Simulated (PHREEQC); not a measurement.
Dissolve 0.52 mol/kgw MgSO4, 0.1 mol/kgw MnCl2 and 0.00012 mol/kgw H4SiO4 at 71 °C. Closed to the air; pH follows from the charge balance.

Model: ion-association model with the Debye-Hückel limiting law, phreeqc.dat, run in PHREEQC.

**Question.** Give the saturation index SI = log(IAP/K) of Chalcedony (SiO2), Quartz (SiO2), SiO2(a) (SiO2), before anything precipitates. Which could form?

**Answer.** Chalcedony -0.82; Quartz -0.51; SiO2(a) -1.52. All of them are undersaturated. (pH 6.29.)

Caution: at this ionic strength the ion-association model is outside its range; a Pitzer model would be the better tool where its parameters exist. Away from 25 °C the constants follow the database's enthalpies or fits; those with neither stay at their 25 °C values.
